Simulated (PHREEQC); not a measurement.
4.3 g of hydrous ferric oxide (600 m²/g; 0.2 weak and 0.005 strong sites per Fe, Dzombak-Morel constants, diffuse double layer) in 1 kg of water with 0.01 mol/kgw of an inert sodium salt and 0.00095 mol CdCl2, at 25 °C; the pH is set by adding NaOH or the inert anion's acid. Oxygen alone is held at its pressure in air (log pO2 = -0.68). CO2 from the air is kept out. Nothing may precipitate in this run.

Equilibrium calculation in PHREEQC: ion-association model, wateq4f.dat.

**Question.** Predict Cd sorbed (%) at pH = 6.5, 7.5.

**Answer.** 
| pH | Cd sorbed (%) |
|---|---|
| 6.5 | 49.7 |
| 7.5 | 97.4 |

Complexes and solids missing from the database can't appear. The oxide is taken as insoluble; below pH 4 it would dissolve.
